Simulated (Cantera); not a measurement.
CCl₄ + H₂ (fluorocarbon and chlorocarbon gases)

Charge: 1 mol CCl₄, a varied amount of H₂, at 1898 K and 31.5 Torr.

Method: chemical equilibrium by Gibbs-energy minimisation in Cantera with the NASA 1993 tables (ideal gas, pure condensed phases). Candidate condensed phases: C, C₆H₆, C₇H₈, C₈H₁₈; 91 gas species. Equilibrium is a limit: real reactors are often held back by kinetics, nucleation or transport.

From 0.43 mol H₂ to 6.4 mol H₂ the condensed part is C(graphite). The main C-bearing gas is C₂Cl₂ at 0.43 mol H₂ and C₂H₂ (acetylene) at 6.4 mol H₂.

```
n(H₂) (mol)  log p HCl  log p Cl  log p H₂  log p Cl₂  log p H  log p C₂H₂ (acetylene)  n C(graphite)
-----------  ---------  --------  --------  ---------  -------  ----------------------  -------------
0.43             -2.01     -1.54     -7.40      -2.46    -6.81                  -10.82          1.000
0.61             -1.87     -1.59     -7.01      -2.56    -6.61                  -10.43          1.000
0.85             -1.73     -1.67     -6.58      -2.72    -6.40                  -10.00          1.000
1.2              -1.59     -1.82     -6.00      -3.01    -6.11                   -9.43          1.000
1.7              -1.45     -2.22     -4.91      -3.82    -5.56                   -8.34          1.000
2.3              -1.42     -3.39     -2.51      -6.16    -4.36                   -5.93          1.000
3.3              -1.50     -3.74     -1.99      -6.86    -4.10                   -5.41          0.999
4.6              -1.60     -3.94     -1.78      -7.25    -4.00                   -5.21          0.998
6.4              -1.70     -4.10     -1.66      -7.58    -3.94                   -5.08          0.997
```
log p: log10 of the partial pressure in bar; n: condensed amount in mol.
